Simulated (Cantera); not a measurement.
Source: NASA polynomial tables (part measured, part estimated), evaluated in Cantera. Values are per mole of reaction as written; species without (g) are pure solids or liquids, kept so even where they would boil at 1 bar. VN, VO: taken at fixed stoichiometry.

VO + 2 N2O(g) = 3 NO(g) + VN

```csv
T (K),ΔH° (kJ),ΔS° (J/K),ΔG° (kJ),log10 K
300,[?],[?],[?],[?]
900,[?],[?],[?],[?]
950,320.1,183.3,145.9,-8.02
1000,[?],[?],[?],[?]
1050,318.5,181.8,127.7,-6.35
1100,317.7,181.0,118.6,-5.63
```

Q: What belongs in the gaps?

A: 
- 300, ΔH° (kJ): 325.2
- 300, ΔS° (J/K): 190.5
- 300, ΔG° (kJ): 268.1
- 300, log10 K: -46.68
- 900, ΔH° (kJ): 320.8
- 900, ΔS° (J/K): 184.1
- 900, ΔG° (kJ): 155.1
- 900, log10 K: -9.00
- 1000, ΔH° (kJ): 319.3
- 1000, ΔS° (J/K): 182.5
- 1000, ΔG° (kJ): 136.8
- 1000, log10 K: -7.15
